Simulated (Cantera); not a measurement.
Feed: 1 mol CHF₃, 1.4 mol F₂, equilibrated at 10000 Pa.

Method: chemical equilibrium by Gibbs-energy minimisation in Cantera with the NASA 1993 tables (ideal gas, pure condensed phases). Candidate condensed phases: C, C₆H₆, C₇H₈, C₈H₁₈; 95 gas species. Gases not in the tables: C₂F₆ and larger saturated fluorocarbons. Kinetics and transport are ignored. All values below are at 1502 °C.

Base state: CF₄ 0.357, HF 0.357, F 0.285, F₂ 0.000137 (mole fractions); condensed: gas only.

Task: What changes in the equilibrium state with this change: F₂ from 1.4 to 0.035 mol?

Result: 
| species | before | after |
|---|---|---|
| HF | 0.357 | 0.658 |
| CF₄ | 0.357 | 0.339 |
| CF₂ | 6.05e-9 | 0.00250 |
| F | 0.285 | 0.000433 |
| F₂ | 0.000137 | <1e-9 |
| CF₃ | 6.58e-7 | 0.000412 |
| C(graphite), mol | 0 | 0.481 |

Task: What changes in the equilibrium state with this change: CHF₃ replaced by CH₃Cl?

Result: 
| species | before | after |
|---|---|---|
| HF | 0.357 | 0.733 |
| Cl | 0 | 0.132 |
| HCl | 0 | 0.101 |
| CF₄ | 0.357 | 0.0108 |
| F | 0.285 | 0.000183 |
| Cl₂ | 0 | 0.0222 |
| CClF₃ | 0 | 0.000373 |
| F₂ | 0.000137 | <1e-9 |
| CF₂ | 6.05e-9 | 0.000446 |
| C(graphite), mol | 0 | 0.958 |
